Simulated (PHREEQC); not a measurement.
PHREEQC input (ion-association model, phreeqc.dat):

```
SOLUTION 1
  temp 89
  units mol/kgw
  pH 7 charge
  C(4) 0.0874
  K 0.083
  Na 0.0088
END
```

Output (species under 1e-08 mol/kgw left out):

```
Initial solution 1.

-----------------------------Solution composition------------------------------

	Elements           Molality       Moles

	C(4)              8.740e-02   8.740e-02
	K                 8.300e-02   8.300e-02
	Na                8.800e-03   8.800e-03

----------------------------Description of solution----------------------------

                                       pH  =   8.359      Charge balance
                                       pe  =   4.000
    Specific Conductance (µS/cm,  89°C)  = 24038
                        Density (g/cm³)  =   0.97166
                               Volume (L)  =   1.03819
                        Activity of water  =   0.997
                 Ionic strength (mol/kgw)  =   9.278e-02
                       Mass of water (kg)  =   1.000e+00
                 Total alkalinity (eq/kg)  =   9.180e-02
                       Total CO2 (mol/kg)  =   8.740e-02
                       Temperature (°C)  =  89.00
                  Electrical balance (eq)  =   4.380e-13
 Percent error, 100*(Cat-|An|)/(Cat+|An|)  =   0.00
                               Iterations  =   6
                                  Total H  = 1.110944e+02
                                  Total O  = 5.576789e+01

----------------------------Distribution of species----------------------------

                                               Log       Log       Log    mole V
   Species          Molality    Activity  Molality  Activity     Gamma  cm³/mol

   OH-             1.163e-04   8.609e-05    -3.935    -4.065    -0.130     -4.56
   H2O             5.551e+01   9.970e-01     1.744    -0.001     0.000     18.65
C(4)          8.740e-02
   HCO3-           8.171e-02   6.284e-02    -1.088    -1.202    -0.114     25.84
   CO3-2           3.016e-03   1.055e-03    -2.521    -2.977    -0.456     -9.41
   NaCO3-          1.906e-03   1.446e-03    -2.720    -2.840    -0.120     -0.67
   CO2             6.386e-04   6.524e-04    -3.195    -3.185     0.009     38.03
   NaHCO3          1.325e-04   1.353e-04    -3.878    -3.869     0.009      1.80
   (CO2)2          3.330e-08   3.401e-08    -7.478    -7.468     0.009     76.06
K             8.300e-02
   K+              8.300e-02   6.166e-02    -1.081    -1.210    -0.129     10.34
Na            8.800e-03
   Na+             6.761e-03   5.160e-03    -2.170    -2.287    -0.117      0.57
   NaCO3-          1.906e-03   1.446e-03    -2.720    -2.840    -0.120     -0.67
   NaHCO3          1.325e-04   1.353e-04    -3.878    -3.869     0.009      1.80

------------------------------Saturation indices-------------------------------

  Phase               SI** log IAP   log K(362 K,   1 atm)

  CO2(g)           -1.25     -3.19   -1.94  CO2
  H2(g)           -24.98    -28.10   -3.12  H2
  H2O(g)           -0.18     -0.00    0.18  H2O
  O2(g)           -16.08    -19.19   -3.11  O2

**For a gas, SI = log10(fugacity). Fugacity = pressure * phi / 1 atm.
  For ideal gases, phi = 1.
```

Precipitation was switched off in this run. Species that the database lacks are ignored. At this temperature some constants are extrapolated from 25 °C, and those without enthalpy data are left unchanged. Rows of some solids may be left out of the saturation table. The pe isn't typed and stays at its default of 4, so the indices of metals, sulfur and redox gases mean little. Solids whose constants lack an enthalpy keep their 25 °C log K in the table.
